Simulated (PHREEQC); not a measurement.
PHREEQC input (ion-association model, phreeqc.dat):

```
SOLUTION 1
  temp 93
  units mol/kgw
  pH 7 charge
  Cl 0.44
  Fe(2) 0.22
END
```

Output (species under 1e-10 mol/kgw left out):

```
Initial solution 1.

-----------------------------Solution composition------------------------------

	Elements           Molality       Moles

	Cl                4.400e-01   4.400e-01
	Fe(2)             2.200e-01   2.200e-01

----------------------------Description of solution----------------------------

                                       pH  =   4.527      Charge balance
                                       pe  =   4.000
    Specific Conductance (µS/cm,  93°C)  = 88620
                        Density (g/cm³)  =   0.98643
                               Volume (L)  =   1.04202
                        Activity of water  =   0.989
                 Ionic strength (mol/kgw)  =   6.218e-01
                       Mass of water (kg)  =   1.000e+00
                 Total alkalinity (eq/kg)  =  -4.731e-15
                       Temperature (°C)  =  93.00
                  Electrical balance (eq)  =   2.422e-12
 Percent error, 100*(Cat-|An|)/(Cat+|An|)  =   0.00
                               Iterations  =   8
                                  Total H  = 1.110125e+02
                                  Total O  = 5.550626e+01

----------------------------Distribution of species----------------------------

                                               Log       Log       Log    mole V
   Species          Molality    Activity  Molality  Activity     Gamma  cm³/mol

   H+              4.064e-05   2.971e-05    -4.391    -4.527    -0.136      0.00
   OH-             2.563e-08   1.476e-08    -7.591    -7.831    -0.240     -3.31
   H2O             5.551e+01   9.891e-01     1.744    -0.005     0.000     18.70
Cl            4.400e-01
   Cl-             4.209e-01   2.509e-01    -0.376    -0.601    -0.225     17.94
   FeCl+           1.908e-02   1.351e-02    -1.719    -1.869    -0.150     (0)
Fe(2)         2.200e-01
   Fe+2            2.009e-01   3.901e-02    -0.697    -1.409    -0.712    -18.21
   FeCl+           1.908e-02   1.351e-02    -1.719    -1.869    -0.150     (0)
   FeOH+           4.061e-05   2.572e-05    -4.391    -4.590    -0.198     (0)
   Fe(OH)2         7.798e-10   8.999e-10    -9.108    -9.046     0.062     (0)

------------------------------Saturation indices-------------------------------

  Phase               SI** log IAP   log K(366 K,   1 atm)

  H2(g)           -17.33    -20.44   -3.11  H2
  H2O(g)           -0.12     -0.00    0.12  H2O
  O2(g)           -30.52    -33.63   -3.11  O2

**For a gas, SI = log10(fugacity). Fugacity = pressure * phi / 1 atm.
  For ideal gases, phi = 1.
```

This is a speciation only: nothing precipitates in the calculation. At this temperature some constants are extrapolated from 25 °C, and those without enthalpy data are left unchanged. Rows of some solids may be left out of the saturation table. The pe isn't typed and stays at its default of 4, so the indices of metals, sulfur and redox gases mean little. The printed conductance leaves out ions that have no diffusion coefficient in the database. Solids whose constants lack an enthalpy keep their 25 °C log K in the table.
